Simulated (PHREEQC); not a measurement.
PHREEQC input (ion-association model, wateq4f.dat):

```
SOLUTION 1
  temp 68
  units mmol/kgw
  pH 7 charge
  F 158
  Si 24
  Cl 0.38
END
```

Output (species under 1e-12 mol/kgw left out):

```
Initial solution 1.

-----------------------------Solution composition------------------------------

	Elements           Molality       Moles

	Cl                3.800e-04   3.800e-04
	F                 1.580e-01   1.580e-01
	Si                2.400e-02   2.400e-02

----------------------------Description of solution----------------------------

                                       pH  =   1.428      Charge balance
                                       pe  =   4.000
                        Activity of water  =   0.998
                 Ionic strength (mol/kgw)  =   6.704e-02
                       Mass of water (kg)  =   1.000e+00
                 Total alkalinity (eq/kg)  =  -1.584e-01
                       Temperature (°C)  =  68.00
                  Electrical balance (eq)  =  -7.310e-11
 Percent error, 100*(Cat-|An|)/(Cat+|An|)  =  -0.00
                               Iterations  =  12
                                  Total H  = 1.110898e+02
                                  Total O  = 5.551370e+01

----------------------------Distribution of species----------------------------

                                               Log       Log       Log    mole V
   Species          Molality    Activity  Molality  Activity     Gamma  cm³/mol

   H+              4.491e-02   3.730e-02    -1.348    -1.428    -0.081      0.00
   OH-             4.825e-12   3.743e-12   -11.317   -11.427    -0.110     (0)
   H2O             5.551e+01   9.984e-01     1.744    -0.001     0.000     18.40
Cl            3.800e-04
   Cl-             3.800e-04   2.955e-04    -3.420    -3.529    -0.109     (0)
F             1.580e-01
   HF              2.434e-02   2.472e-02    -1.614    -1.607     0.007     (0)
   SiF6-2          2.213e-02   8.789e-03    -1.655    -2.056    -0.401     (0)
   H2F2            2.955e-04   3.001e-04    -3.529    -3.523     0.007     (0)
   F-              2.473e-04   1.919e-04    -3.607    -3.717    -0.110     (0)
   HF2-            2.681e-05   2.079e-05    -4.572    -4.682    -0.110     (0)
Si            2.400e-02
   SiF6-2          2.213e-02   8.789e-03    -1.655    -2.056    -0.401     (0)
   H4SiO4          1.872e-03   1.901e-03    -2.728    -2.721     0.007     (0)
   H3SiO4-         3.043e-11   2.380e-11   -10.517   -10.623    -0.107     (0)

------------------------------Saturation indices-------------------------------

  Phase               SI** log IAP   log K(341 K,   1 atm)

  Chalcedony        0.40     -2.72   -3.12  SiO2
  Cristobalite      0.36     -2.72   -3.08  SiO2
  H2(g)           -10.86    -14.17   -3.31  H2
  H2O(g)           -0.54     -0.00    0.54  H2O
  O2(g)           -48.83    -51.91   -3.08  O2
  Quartz            0.71     -2.72   -3.43  SiO2
  Silicagel        -0.11     -2.72   -2.61  SiO2
  SiO2(a)          -0.32     -2.72   -2.40  SiO2

**For a gas, SI = log10(fugacity). Fugacity = pressure * phi / 1 atm.
  For ideal gases, phi = 1.
```

This is a speciation only: nothing precipitates in the calculation. The solution is supersaturated, for example in Quartz (slow to form), Chalcedony (slow to form), so a real one may precipitate; this is no full list. Constants without temperature data keep their 25 °C values here. SiF6-2 is the database's only silicon fluoride. Rows of some solids may be left out of the saturation table. The pe isn't typed and stays at its default of 4, so the indices of metals, sulfur and redox gases mean little. Solids whose constants lack an enthalpy keep their 25 °C log K in the table.
